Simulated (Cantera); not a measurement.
An adiabatic, constant-pressure homogeneous reactor starts with C₂H₄ : O₂ : N₂ = 1 : 1.88 : 7.05 (molar parts), at 1300 K and 0.620 bar. Integrator tolerance rtol = 1e-08.

Detailed kinetics in Cantera: GRI-Mech 3.0 (53 species, 325 reactions). GRI-Mech 3.0 was tuned for natural gas; its chemistry of ethylene as a main component is partial and can be far from experiment.

Problem. What does this change do: initial temperature 1300 to 950 K?

Solution. 
```tsv
quantity	before	after
time of steepest temperature rise	0.150 ms	1.39 s
temperature at 4.00 s	2728 K	2552 K
equilibrium temperature	2728 K	2552 K
x(C₂H₄) at 4.00 s	<1e-12 (gas-phase equilibrium <1e-12)	<1e-12 (gas-phase equilibrium <1e-12)
x(O₂) at 4.00 s	0.00134 (gas-phase equilibrium 0.00134)	0.000320 (gas-phase equilibrium 0.000320)
x(CH₂O) at 4.00 s	2.09e-9 (gas-phase equilibrium 2.09e-9)	2.10e-9 (gas-phase equilibrium 2.10e-9)
x(HCO) at 4.00 s	1.79e-7 (gas-phase equilibrium 1.79e-7)	1.13e-7 (gas-phase equilibrium 1.13e-7)
x(H) at 4.00 s	0.0196 (gas-phase equilibrium 0.0196)	0.00994 (gas-phase equilibrium 0.00994)
x(C₂H₆) at 4.00 s	<1e-12 (gas-phase equilibrium <1e-12)	<1e-12 (gas-phase equilibrium <1e-12)
```
Below about 1000 K GRI-Mech 3.0 lacks low-temperature oxidation paths.
